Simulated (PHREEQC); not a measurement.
PHREEQC input (ion-association model, phreeqc.dat):

```
SOLUTION 1
  temp 25
  units mol/kgw
  pH 7 charge
  S(6) 0.30078
  Cl 0.0094
  Li 0.0094
  Mn(2) 0.00078
  C(4) 1 CO2(g) -2
END
```

Output (species under 1e-08 mol/kgw left out):

```
Initial solution 1.

-----------------------------Solution composition------------------------------

	Elements           Molality       Moles

	C(4)              3.119e-04   3.119e-04  Equilibrium with CO2(g)
	Cl                9.400e-03   9.400e-03
	Li                9.400e-03   9.400e-03
	Mn(2)             7.800e-04   7.800e-04
	S(6)              3.008e-01   3.008e-01

----------------------------Description of solution----------------------------

                                       pH  =   0.588      Charge balance
                                       pe  =   4.000
    Specific Conductance (µS/cm,  25°C)  = 99540
                        Density (g/cm³)  =   1.01516
                               Volume (L)  =   1.01457
                        Activity of water  =   0.989
                 Ionic strength (mol/kgw)  =   3.782e-01
                       Mass of water (kg)  =   1.000e+00
                 Total alkalinity (eq/kg)  =  -6.000e-01
                       Total CO2 (mol/kg)  =   3.119e-04
                       Temperature (°C)  =  25.00
                  Electrical balance (eq)  =  -1.527e-16
 Percent error, 100*(Cat-|An|)/(Cat+|An|)  =  -0.00
                               Iterations  =  17
                                  Total H  = 1.116124e+02
                                  Total O  = 5.670996e+01

----------------------------Distribution of species----------------------------

                                               Log       Log       Log    mole V
   Species          Molality    Activity  Molality  Activity     Gamma  cm³/mol

   H+              3.335e-01   2.581e-01    -0.477    -0.588    -0.111      0.00
   H2O             5.551e+01   9.889e-01     1.744    -0.005     0.000     18.07
C(4)          3.119e-04
   CO2             3.119e-04   3.403e-04    -3.506    -3.468     0.038     34.43
Cl            9.400e-03
   Cl-             9.394e-03   6.286e-03    -2.027    -2.202    -0.175     18.61
   MnCl+           5.730e-06   4.001e-06    -5.242    -5.398    -0.156     -2.83
   MnCl2           1.006e-08   1.098e-08    -7.997    -7.960     0.038     85.89
Li            9.400e-03
   Li+             9.082e-03   6.552e-03    -2.042    -2.184    -0.142     -0.88
   LiSO4-          3.178e-04   2.219e-04    -3.498    -3.654    -0.156     (0)
Mn(2)         7.800e-04
   Mn+2            5.767e-04   1.562e-04    -3.239    -3.806    -0.567    -16.94
   MnSO4           1.975e-04   2.155e-04    -3.704    -3.667     0.038     22.54
   MnCl+           5.730e-06   4.001e-06    -5.242    -5.398    -0.156     -2.83
   MnCl2           1.006e-08   1.098e-08    -7.997    -7.960     0.038     85.89
S(6)          3.008e-01
   HSO4-           2.665e-01   1.947e-01    -0.574    -0.711    -0.136     40.79
   SO4-2           3.380e-02   7.756e-03    -1.471    -2.110    -0.639     16.71
   LiSO4-          3.178e-04   2.219e-04    -3.498    -3.654    -0.156     (0)
   MnSO4           1.975e-04   2.155e-04    -3.704    -3.667     0.038     22.54

------------------------------Saturation indices-------------------------------

  Phase               SI** log IAP   log K(298 K,   1 atm)

  CO2(g)           -2.00     -3.47   -1.47  CO2	 Pressure   0.0 atm, phi 1.000
  H2(g)            -9.23    -12.33   -3.10  H2
  H2O(g)           -1.51     -0.00    1.50  H2O
  Hausmannite     -59.76      1.27   61.03  Mn3O4
  Manganite       -23.39      1.95   25.34  MnOOH
  O2(g)           -64.84    -67.74   -2.89  O2
  Pyrochroite     -17.84     -2.64   15.20  Mn(OH)2
  Pyrolusite      -34.85      6.53   41.38  MnO2:H2O
  Rhodochrosite   -11.65    -22.78  -11.13  MnCO3

**For a gas, SI = log10(fugacity). Fugacity = pressure * phi / 1 atm.
  For ideal gases, phi = 1.
```

Precipitation was switched off in this run. Rows of some solids may be left out of the saturation table. The pe isn't typed and stays at its default of 4, so the indices of metals, sulfur and redox gases mean little.
